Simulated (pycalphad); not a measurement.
CALPHAD calculation (pycalphad, COST 507 light-alloy database (1999)), 1 atm. The data set is of 1999 and partly superseded.

**Question.** How does the equilibrium phase assembly of Al-1.378Si-0.8907C (wt.%) change on cooling from 1850 K to 500 K?

**Answer.** 
```tsv
T (K)	phases above	phases below
988.1	AL4C3 + liquid	AL4C3 + AL8SIC7 + liquid
949.6	AL4C3 + AL8SIC7 + liquid	AL8SIC7 + liquid
926.9	AL8SIC7 + liquid	AL8SIC7 + fcc + liquid
877.7	AL8SIC7 + fcc + liquid	AL4SIC4 + AL8SIC7 + fcc
851.5	AL4SIC4 + AL8SIC7 + fcc	AL4SIC4 + fcc
785.1	AL4SIC4 + fcc	AL4SIC4 + diamond (Si) + fcc
698 ± 1	AL4SIC4 + diamond (Si) + fcc	AL8SIC7 + diamond (Si) + fcc
```
Changes were sought between steps of 75 K, so a narrower field can be missed. At the top of the range, 1850 K, the alloy is not yet fully liquid: it holds liquid + AL4C3.

Database names, with the compositions (at.%) that they take in these runs: AL4C3: Al 57 C 43; AL8SIC7: Al 50 C 44 Si 6; AL4SIC4: Al 44 C 44 Si 11.
